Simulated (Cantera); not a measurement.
An adiabatic, constant-volume homogeneous reactor starts with C2H4 : O2 : N2 = 1 : 3.49 : 13.1 (molar parts), equivalence ratio 0.86, at 1498 K and 100000 Pa. Integrator tolerance rtol = 1e-08.

Model: GRI-Mech 3.0 (53 species, 325 reactions), integrated in Cantera. GRI-Mech 3.0 was tuned for natural gas; its chemistry of ethylene as a main component is partial and can be far from experiment.

What does this change do: pressure from 100000 Pa to 490000 Pa?


```json
[
 {"quantity": "time of steepest temperature rise", "before": "34.0 µs", "after": "9.09 µs"},
 {"quantity": "temperature at 9.00 s", "before": "2933 K", "after": "3076 K"},
 {"quantity": "equilibrium temperature", "before": "2933 K", "after": "3076 K"},
 {"quantity": "x(C2H4) at 9.00 s", "before": "<1e-12 (gas-phase equilibrium <1e-12)", "after": "<1e-12 (gas-phase equilibrium <1e-12)"},
 {"quantity": "x(O2) at 9.00 s", "before": "0.0390 (gas-phase equilibrium 0.0390)", "after": "0.0354 (gas-phase equilibrium 0.0354)"},
 {"quantity": "x(C2H) at 9.00 s", "before": "<1e-12 (gas-phase equilibrium <1e-12)", "after": "<1e-12 (gas-phase equilibrium <1e-12)"},
 {"quantity": "x(H2) at 9.00 s", "before": "0.0103 (gas-phase equilibrium 0.0103)", "after": "0.00831 (gas-phase equilibrium 0.00831)"},
 {"quantity": "x(C2H2) at 9.00 s", "before": "<1e-12 (gas-phase equilibrium <1e-12)", "after": "<1e-12 (gas-phase equilibrium <1e-12)"}
]
```
Above 3000 K some thermodynamic fits are extrapolated.

What does this change do: constant pressure in place of constant volume?


```csv
quantity,before,after
time of steepest temperature rise,34.0 µs,36.5 µs
temperature at 9.00 s,2933 K,2761 K
equilibrium temperature,2933 K,2761 K
x(C2H4) at 9.00 s,<1e-12 (gas-phase equilibrium <1e-12),<1e-12 (gas-phase equilibrium <1e-12)
x(O2) at 9.00 s,0.0390 (gas-phase equilibrium 0.0390),0.0381 (gas-phase equilibrium 0.0381)
x(C2H) at 9.00 s,<1e-12 (gas-phase equilibrium <1e-12),<1e-12 (gas-phase equilibrium <1e-12)
x(H2) at 9.00 s,0.0103 (gas-phase equilibrium 0.0103),0.00849 (gas-phase equilibrium 0.00849)
x(C2H2) at 9.00 s,<1e-12 (gas-phase equilibrium <1e-12),<1e-12 (gas-phase equilibrium <1e-12)
```

What does this change do: initial temperature 1498 to 1048 K?


| quantity | before | after |
|---|---|---|
| time of steepest temperature rise | 34.0 µs | 37.5 ms |
| temperature at 9.00 s | 2933 K | 2816 K |
| equilibrium temperature | 2933 K | 2816 K |
| x(C2H4) at 9.00 s | <1e-12 (gas-phase equilibrium <1e-12) | <1e-12 (gas-phase equilibrium <1e-12) |
| x(O2) at 9.00 s | 0.0390 (gas-phase equilibrium 0.0390) | 0.0354 (gas-phase equilibrium 0.0354) |
| x(C2H) at 9.00 s | <1e-12 (gas-phase equilibrium <1e-12) | <1e-12 (gas-phase equilibrium <1e-12) |
| x(H2) at 9.00 s | 0.0103 (gas-phase equilibrium 0.0103) | 0.00687 (gas-phase equilibrium 0.00687) |
| x(C2H2) at 9.00 s | <1e-12 (gas-phase equilibrium <1e-12) | <1e-12 (gas-phase equilibrium <1e-12) |
